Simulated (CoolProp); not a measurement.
A single-stage vapour-compression cycle with isopentane: evaporating at 316.15 K (dew point), condensing at 359.15 K (bubble point), superheat 8 K, subcooling 8 K, compressor efficiency 0.65, no pressure losses. Each further row changes one setting.

Computed with CoolProp (reference Helmholtz-energy equation of state, Lemmon 2006). It is a short technical equation, of lower accuracy than the large ones.

```
case                              cooling COP  pressure ratio  discharge temperature (K)  refrigerating effect (kJ/kg)  volumetric capacity (kJ/m³)
--------------------------------  -----------  --------------  -------------------------  ----------------------------  ---------------------------
as stated                                4.14            3.17                      363.8                           259                         1220
evaporating temperature 321.15 K         4.89            2.72                      363.8                           267                         1450
condensing temperature 354.15 K          4.84            2.82                      359.6                           272                         1280
subcooling 13 K                          4.35            3.17                      363.8                           272                         1280
superheat 18 K                           4.26            3.17                      373.7                           277                         1260
compressor efficiency 0.55               3.51            3.17                      369.1                           259                         1220
```
